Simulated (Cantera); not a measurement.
**Thermodynamics of silicon carbide growth, feed SiCl₄ + C₂H₂ + H₂**

Feed: 1 mol SiCl₄, a varied amount of C₂H₂, 120 mol H₂, at 1.00 bar.

Method: chemical equilibrium by Gibbs-energy minimisation in Cantera with the NASA 1993 tables (ideal gas, pure condensed phases). Candidate condensed phases: C, C₆H₆, C₇H₈, C₈H₁₈, Si, SiC; 109 gas species. Mutual solubility and eutectic melting of coexisting phases are not modelled. The tables' values for SiCl₃ are old estimates. Rates play no part.

Stable condensed phases:

```
T in °C \ n(C₂H₂) in mol
         0.012 0.016 0.023 0.031 0.042 0.058  0.08  0.11  0.15  0.21  0.28  0.39
   2275      A     A     A     A     A     A     A     A     A     A     A     A
   2225      A     A     A     A     A     A     A     A     A     B     B     B
   2175      C     C     C     C     C     C     D     B     B     B     B     B
   2125      C     C     C     C     C     D     D     D     D     B     B     B
   2075      C     C     C     D     D     D     D     D     D     D     B     B
   2025      C     C     D     D     D     D     D     D     D     D     D     B
   1975      D     D     D     D     D     D     D     D     D     D     D     B
   1925      D     D     D     D     D     D     D     D     D     D     D     B
   1875      D     D     D     D     D     D     D     D     D     D     D     B
   1825      D     D     D     D     D     D     D     D     D     D     D     B
```

A: gas only; B: SiC; C: Si; D: Si + SiC.
